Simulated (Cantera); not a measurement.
A perfectly stirred reactor is fed with CH4 : O2 : N2 = 1 : 2.22 : 8.36 (molar parts), equivalence ratio 0.90, at 4.44 atm; it is adiabatic with a 775 K inlet, and is followed from long to short residence time, starting on the burning branch (τ in s: 0.08, 0.037, 0.017, 0.0079, 0.0037, 0.0017, 0.00079, 0.00037, 0.00017, 7.9e-05).

Cantera simulation using GRI-Mech 3.0 (53 species, 325 reactions); the numbers are that mechanism's predictions, not measurements.

x: mole fraction; the columns are a selection and need not sum to one.

```
τ (s)    T (K)       x CH4    x O2   x H2O2      x CH2O       x HCN
-------  -----  ----------  ------  -------  ----------  ----------
0.080     2435     5.39e-7  0.0194  3.00e-7     1.03e-7     1.08e-7
0.037     2435     1.15e-6  0.0197  3.03e-7     2.20e-7     2.02e-7
0.017     2435  (withheld)  0.0202  3.08e-7  (withheld)  (withheld)
0.0079    2433     5.04e-6  0.0209  3.15e-7     9.78e-7     5.15e-7
0.0037    2428     1.02e-5  0.0216  3.23e-7     1.98e-6     6.92e-7
0.0017    2415     2.02e-5  0.0226  3.36e-7     3.92e-6     8.72e-7
0.00079   2393  (withheld)  0.0239  3.59e-7  (withheld)  (withheld)
0.00037   2357     6.91e-5  0.0257  4.01e-7     1.29e-5     1.26e-6
0.00017   2308    0.000126  0.0282  4.74e-7     2.24e-5     1.52e-6
7.9e-5    2246    0.000234  0.0313  5.83e-7     3.88e-5     1.88e-6
```

**Question.** Fill in the missing entries.

**Answer.** 
- 0.017, x CH4: 2.44e-6
- 0.017, x CH2O: 4.70e-7
- 0.017, x HCN: 3.44e-7
- 0.00079, x CH4: 3.81e-5
- 0.00079, x CH2O: 7.30e-6
- 0.00079, x HCN: 1.06e-6
